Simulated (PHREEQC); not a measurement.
Dissolve 0.061 mol FeCl3, 0.0029 mol NaHCO3 and 0.19 mol Na2SO4 per kg of water at 85 °C. Closed to the air; pH follows from the charge balance.

The numbers come from PHREEQC with the ion-association model, phreeqc.dat.

Task: Give the saturation index SI = log(IAP/K) of Halite (NaCl), Hematite (Fe2O3), before anything precipitates. Which could form?

Result: Halite -3.20; Hematite +14.96. Supersaturated: Hematite. (pH 2.69.)

Constants without temperature data keep their 25 °C values here.
